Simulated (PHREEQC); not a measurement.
PHREEQC input (ion-association model, phreeqc.dat):

```
SOLUTION 1
  temp 90
  units mol/kgw
  pH 7 charge
  N(5) 0.0128
  Cu(2) 0.0064
  S(6) 0.1559
  Na 0.0118
END
```

Output (species under 1e-12 mol/kgw left out):

```
Initial solution 1.

-----------------------------Solution composition------------------------------

	Elements           Molality       Moles

	Cu(2)             6.400e-03   6.400e-03
	N(5)              1.280e-02   1.280e-02
	Na                1.180e-02   1.180e-02
	S(6)              1.559e-01   1.559e-01

----------------------------Description of solution----------------------------

                                       pH  =   0.928      Charge balance
                                       pe  =   4.000
    Specific Conductance (µS/cm,  90°C)  = 137759
                        Density (g/cm³)  =   0.97527
                               Volume (L)  =   1.04254
                        Activity of water  =   0.994
                 Ionic strength (mol/kgw)  =   1.867e-01
                       Mass of water (kg)  =   1.000e+00
                 Total alkalinity (eq/kg)  =  -3.000e-01
                       Temperature (°C)  =  90.00
                  Electrical balance (eq)  =  -1.732e-11
 Percent error, 100*(Cat-|An|)/(Cat+|An|)  =  -0.00
                               Iterations  =  10
                                  Total H  = 1.113124e+02
                                  Total O  = 5.616822e+01

----------------------------Distribution of species----------------------------

                                               Log       Log       Log    mole V
   Species          Molality    Activity  Molality  Activity     Gamma  cm³/mol

   H+              1.516e-01   1.180e-01    -0.819    -0.928    -0.109      0.00
   OH-             4.872e-12   3.317e-12   -11.312   -11.479    -0.167     -4.29
   H2O             5.551e+01   9.943e-01     1.744    -0.002     0.000     18.66
Cu(2)         6.400e-03
   Cu+2            5.618e-03   1.630e-03    -2.250    -2.788    -0.537    -27.39
   CuSO4           7.816e-04   8.159e-04    -3.107    -3.088     0.019     17.28
   CuOH+           1.982e-10   1.373e-10    -9.703    -9.862    -0.159     (0)
   Cu2(OH)2+2      6.206e-12   1.651e-12   -11.207   -11.782    -0.575     (0)
N(5)          1.280e-02
   NO3-            1.280e-02   8.545e-03    -1.893    -2.068    -0.175     32.85
Na            1.180e-02
   Na+             1.166e-02   8.395e-03    -1.933    -2.076    -0.143      0.72
   NaSO4-          1.385e-04   1.001e-04    -3.859    -4.000    -0.141     12.08
S(6)          1.559e-01
   HSO4-           1.484e-01   1.066e-01    -0.829    -0.972    -0.144     41.74
   SO4-2           6.604e-03   1.696e-03    -2.180    -2.771    -0.590     16.88
   CuSO4           7.816e-04   8.159e-04    -3.107    -3.088     0.019     17.28
   NaSO4-          1.385e-04   1.001e-04    -3.859    -4.000    -0.141     12.08

------------------------------Saturation indices-------------------------------

  Phase               SI** log IAP   log K(363 K,   1 atm)

  H2(g)           -10.12    -13.24   -3.12  H2
  H2O(g)           -0.17     -0.00    0.16  H2O
  O2(g)           -45.58    -48.69   -3.11  O2

**For a gas, SI = log10(fugacity). Fugacity = pressure * phi / 1 atm.
  For ideal gases, phi = 1.
```

No solid was allowed to form. Complexes and solids missing from the database can't appear. At this temperature some constants are extrapolated from 25 °C, and those without enthalpy data are left unchanged. Rows of some solids may be left out of the saturation table. The pe isn't typed and stays at its default of 4, so the indices of metals, sulfur and redox gases mean little. Solids whose constants lack an enthalpy keep their 25 °C log K in the table.
